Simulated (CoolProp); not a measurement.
The fluid at 275.55 K and 0.00676 MPa is throttled through a valve to 0.0042 MPa with no heat exchange. The same conditions are run with several fluids, on thermodynamics alone (safety and materials aside).

Model: reference Helmholtz-energy equation of state of each fluid (R113: Marx 1992; R141b: Lemmon 2006; 1-butene: Lemmon 2005; nitrous oxide: Lemmon 2006; c-C4F8 (RC318): Platzer 1990), in CoolProp. The equations of Platzer and Polt are older, rougher fits.

```json
[
 {"fluid": "R113", "temperature change (K)": "-0.1", "final density (kg/m³)": "0.345"},
 {"fluid": "R141b", "temperature change (K)": "-0.2", "final density (kg/m³)": "0.215"},
 {"fluid": "1-butene", "temperature change (K)": "-0.1", "final density (kg/m³)": "0.103"},
 {"fluid": "nitrous oxide", "temperature change (K)": "-0.0", "final density (kg/m³)": "0.0807"},
 {"fluid": "c-C4F8 (RC318)", "temperature change (K)": "-0.0", "final density (kg/m³)": "0.367"}
]
```
